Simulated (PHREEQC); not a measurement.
PHREEQC input (ion-association model, phreeqc.dat):

```
SOLUTION 1
  temp 16
  units mol/kgw
  pH 7 charge
  N(5) 0.056
  Cl 0.000289
  Na 4.9e-05
  Cu(2) 0.00012
END
```

Output (species under 1e-10 mol/kgw left out):

```
Initial solution 1.

-----------------------------Solution composition------------------------------

	Elements           Molality       Moles

	Cl                2.890e-04   2.890e-04
	Cu(2)             1.200e-04   1.200e-04
	N(5)              5.600e-02   5.600e-02
	Na                4.900e-05   4.900e-05

----------------------------Description of solution----------------------------

                                       pH  =   1.322      Charge balance
                                       pe  =   4.000
    Specific Conductance (µS/cm,  16°C)  = 16429
                        Density (g/cm³)  =   1.00088
                               Volume (L)  =   1.00267
                        Activity of water  =   0.998
                 Ionic strength (mol/kgw)  =   5.641e-02
                       Mass of water (kg)  =   1.000e+00
                 Total alkalinity (eq/kg)  =  -5.600e-02
                       Temperature (°C)  =  16.00
                  Electrical balance (eq)  =   2.095e-18
 Percent error, 100*(Cat-|An|)/(Cat+|An|)  =   0.00
                               Iterations  =  11
                                  Total H  = 1.110684e+02
                                  Total O  = 5.567422e+01

----------------------------Distribution of species----------------------------

                                               Log       Log       Log    mole V
   Species          Molality    Activity  Molality  Activity     Gamma  cm³/mol

   H+              5.600e-02   4.764e-02    -1.252    -1.322    -0.070      0.00
   H2O             5.551e+01   9.981e-01     1.744    -0.001     0.000     18.04
Cl            2.890e-04
   Cl-             2.890e-04   2.337e-04    -3.539    -3.631    -0.092     17.91
   CuCl+           2.792e-08   2.264e-08    -7.554    -7.645    -0.091      3.49
Cu(2)         1.200e-04
   Cu+2            1.200e-04   5.668e-05    -3.921    -4.247    -0.326    -26.08
   CuCl+           2.792e-08   2.264e-08    -7.554    -7.645    -0.091      3.49
N(5)          5.600e-02
   NO3-            5.600e-02   4.481e-02    -1.252    -1.349    -0.097     28.69
Na            4.900e-05
   Na+             4.900e-05   4.020e-05    -4.310    -4.396    -0.086     -1.72

------------------------------Saturation indices-------------------------------

  Phase               SI** log IAP   log K(289 K,   1 atm)

  H2(g)           -10.68    -13.75   -3.08  H2
  H2O(g)           -1.74     -0.00    1.74  H2O
  Halite           -9.59     -8.03    1.56  NaCl
  O2(g)           -65.05    -67.87   -2.82  O2

**For a gas, SI = log10(fugacity). Fugacity = pressure * phi / 1 atm.
  For ideal gases, phi = 1.
```

No solid was allowed to form. Rows of some solids may be left out of the saturation table. The pe isn't typed and stays at its default of 4, so the indices of metals, sulfur and redox gases mean little. Solids whose constants lack an enthalpy keep their 25 °C log K in the table.
